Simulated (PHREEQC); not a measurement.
Na2CO3 is added in steps, without added water, to 1 kg of water holding 0.0069 mol/kgw HF, 0.011 mol/kgw NH4F and 6.5e-05 mol/kgw H4SiO4, at 20 °C. O2 is buffered at 0.21 atm. CO2 from the air is kept out. Solids allowed: SiO2(a), Nahcolite, Natron. Others were left out.

Base run: PHREEQC, ion-association model, wateq4f.dat. Each further column changes one thing. The table gives pH.

```
Na2CO3 added (mol)  base  NH4F replaced by (NH4)2SiF6 at the same molality  H4SiO4 replaced by K2SiO3 at the same molality  temperature from 20 to 55 °C  no solid may form
------------------  ----  ------------------------------------------------  ----------------------------------------------  ----------------------------  -----------------
0                   3.37                                              2.72                                            3.39                          3.63               3.37
0.0012              3.64                                              3.06                                            3.66                          3.90               3.64
0.003               4.51                                              3.80                                            4.59                          4.67               4.51
0.0048              6.43                                              4.36                                            6.48                           [?]               6.43
0.006               7.05                                              4.59                                            7.12                           [?]               7.05
0.0072              8.02                                              4.75                                            8.12                          7.35               8.02
0.009               8.75                                              4.92                                            8.78                          7.87               8.75
0.0108              9.05                                              5.06                                            9.07                          8.18               9.05
0.012               9.19                                              5.14                                            9.21                           [?]               9.19
```

Task: Fill in the missing entries.

Result: 
- 0.0048, temperature from 20 to 55 °C: 6.31
- 0.006, temperature from 20 to 55 °C: 6.84
- 0.012, temperature from 20 to 55 °C: 8.35

Carbamate, which ammonia and carbonate form, is missing from the database. SiF6-2 is the database's only silicon fluoride. At this temperature some constants are extrapolated from 25 °C, and those without enthalpy data are left unchanged.
